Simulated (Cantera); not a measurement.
Feed: 1 mol SiH4, a varied amount of CO2, equilibrated at 75.0 Torr.

Equilibrium computed with Cantera from the NASA thermochemical tables; the gas is ideal and each condensed phase is pure. Candidate condensed phases: C, C6H6, C7H8, C8H18, H2O, Si, SiC, SiO2; 123 gas species. Mutual solubility and eutectic melting of coexisting phases are not modelled. The tables hold silica as quartz up to 1696 K and as liquid above; real silica turns to tridymite and cristobalite and melts near 1996 K. Equilibrium is a limit: real reactors are often held back by kinetics, nucleation or transport.

Problem. What condenses at these points (T in K, n(CO2) in mol): (1098, 16); (1398, 7.6); (723, 1.9); (1623, 10); (1548, 1.9); (723, 22); (1623, 1.9)?

Solution. 
| T (K) | n(CO2) in mol | condensed phases | Si condensed (%) |
|---|---|---|---|
| 1098 | 16 | SiO2 | 100.0 |
| 1398 | 7.6 | SiO2 | 100.0 |
| 723 | 1.9 | C + SiO2 | 100.0 |
| 1623 | 10 | SiO2 | 100.0 |
| 1548 | 1.9 | C + SiC + SiO2 | 99.6 |
| 723 | 22 | C + SiO2 | 100.0 |
| 1623 | 1.9 | SiC + SiO2 | 97.6 |
